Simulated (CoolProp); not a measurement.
A single-stage vapour-compression cycle with R1234ze(E): evaporating at 297.15 K (dew point), condensing at 318.15 K (bubble point), superheat 0 K, subcooling 5 K, compressor efficiency 0.65, no pressure losses. Each further row changes one setting.

The numbers come from the reference Helmholtz-energy equation of state, Thol 2016 in CoolProp.

```csv
case,cooling COP,pressure ratio,discharge temperature (K),refrigerating effect (kJ/kg),volumetric capacity (kJ/m³)
as stated,8.43,1.81,322.5,145,3710
evaporating temperature 302.15 K,11.5,1.56,321.4,148,4390
condensing temperature 313.15 K,11.4,1.58,316.6,152,3890
subcooling 10 K,8.85,1.81,322.5,152,3890
superheat 10 K,8.51,1.81,332.5,155,3760
compressor efficiency 0.55,7.13,1.81,325.4,145,3710
```
